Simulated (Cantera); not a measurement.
Cantera with NASA thermochemical tables; ideal gases at 1 bar, condensed phases pure. Values are per mole of reaction as written; species without (g) are pure solids or liquids, kept so even where they would boil at 1 bar.

C2H6(g) + 3 K2S ⇌ 3 H2S(g) + 6 K + 2 C

```csv
T (K),ΔH° (kJ),ΔS° (J/K),ΔG° (kJ),log10 K,condensed phases
300,1152.0,441.9,1019.5,-177.50,"K2S(s), K(s), C(graphite)"
500,1170.6,495.7,922.8,-96.40,"K2S(s), K(l), C(graphite)"
550,___,___,___,___,"K2S(s), K(l), C(graphite)"
600,1170.3,495.1,873.2,-76.02,"K2S(s), K(l), C(graphite)"
650,1169.8,494.3,848.5,-68.18,"K2S(s), K(l), C(graphite)"
700,1169.2,493.5,823.8,-61.47,"K2S(s), K(l), C(graphite)"
750,___,___,___,___,"K2S(s), K(l), C(graphite)"
800,1167.7,491.4,774.5,-50.57,"K2S(s), K(l), C(graphite)"
850,1166.2,489.6,750.0,-46.09,"K2S(s), K(l), C(graphite)"
900,___,___,___,___,"K2S(s), K(l), C(graphite)"
```

Complete the blanks.


- 550, ΔH° (kJ): 1170.6
- 550, ΔS° (J/K): 495.7
- 550, ΔG° (kJ): 898.0
- 550, log10 K: -85.28
- 750, ΔH° (kJ): 1168.6
- 750, ΔS° (J/K): 492.6
- 750, ΔG° (kJ): 799.1
- 750, log10 K: -55.66
- 900, ΔH° (kJ): 1163.4
- 900, ΔS° (J/K): 486.5
- 900, ΔG° (kJ): 725.6
- 900, log10 K: -42.11
